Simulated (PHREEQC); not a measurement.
0.52 g of hydrous ferric oxide (600 m²/g; 0.2 weak and 0.005 strong sites per Fe, Dzombak-Morel constants, diffuse double layer) in 1 kg of water with 0.005 mol/kgw of an inert sodium salt and 0.0026 mmol/kgw MnCl2, 0.8 mmol/kgw MgCl2 and 0.69 mmol/kgw SrCl2, at 25 °C; the pH is set by adding NaOH or the inert anion's acid. No oxygen is let in. The system is closed to CO2. No solid was allowed to form.

Base run: PHREEQC, ion-association model, wateq4f.dat. Each further column changes one thing. The table gives Mg sorbed (%).

```tsv
pH	base	no electrostatic term (-no_edl)	background salt from 0.005 to 0.0005 mol/kgw	oxide from 0.52 to 2.6 g/kgw
4	0.0	0.0	0.0	0.0
4.5	0.0	0.0	0.0	0.0
5.5	0.0	0.0	0.0	0.0
6	0.0	0.1	0.0	0.1
6.5	0.2	___	0.2	0.8
7.5	8.0	24.2	8.4	___
8	25.4	50.1	26.0	73.6
8.5	44.8	69.5	45.3	94.8
9.5	66.1	84.1	66.1	___
10	69.6	85.4	69.5	100.0
10.5	70.9	85.1	70.7	100.0
11.5	66.3	76.3	66.0	100.0
12	57.9	61.1	57.6	100.0
```

Question: What belongs in the gaps?

Answer: 
- 6.5, no electrostatic term (-no_edl): 0.9
- 7.5, oxide from 0.52 to 2.6 g/kgw: 31.8
- 9.5, oxide from 0.52 to 2.6 g/kgw: 99.9

In at least one series the solution becomes supersaturated in solids that the run did not let form, among them Brucite.
